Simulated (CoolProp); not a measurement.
A single-stage vapour-compression cycle with the fluid: evaporating at 293.15 K (dew point), condensing at 331.15 K (bubble point), superheat 10 K, subcooling 2 K, compressor efficiency 0.75, no pressure losses. The same conditions are run with several fluids, on thermodynamics alone (safety and materials aside).

The numbers come from the reference Helmholtz-energy equation of state of each fluid (methanol: de Reuck 1993; R407C: Lemmon 2003; R1233zd(E): Akasaka 2022; isobutane: Bücker 2006; R1234yf: Lemmon 2022; R365MFC: Lemmon 2016) in CoolProp. Blends and air are pseudo-pure fits.

Rank methanol, R407C, R1233zd(E), isobutane, R1234yf, R365MFC by cooling COP, highest first.

methanol (5.09), R1233zd(E) (5.05), R365MFC (5.00), isobutane (4.83), R1234yf (4.41), R407C (3.79)

```csv
fluid,pressure ratio,discharge temperature (K),refrigerating effect (kJ/kg),volumetric capacity (kJ/m³)
methanol,5.99,441.6,1110,185
R407C,3.01,363.0,141,4980
R1233zd(E),3.41,346.0,158,922
isobutane,2.75,341.6,261,1980
R1234yf,2.65,342.6,107,3310
R365MFC,4.00,336.9,157,436
```
